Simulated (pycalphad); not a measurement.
CALPHAD calculation (pycalphad, COST 507 light-alloy database (1999)), 1 atm. The database dates from 1999; later assessments differ in places, in temperatures and in the compounds included. Phase fractions are per mole of atoms. Kinetics are ignored, which matters at the lower temperatures.

Problem. Give the equilibrium state of V-6.501Si (wt.%) at 1125 K.

Solution. BCC_A2, fraction 0.501, with 0.47 Si wt.%; SIV3, fraction 0.499, with 13.2 Si wt.%.

Database names, with the compositions (at.%) that they take in these runs: SIV3: V 75-80 Si 20-25. BCC_A2 is bcc.
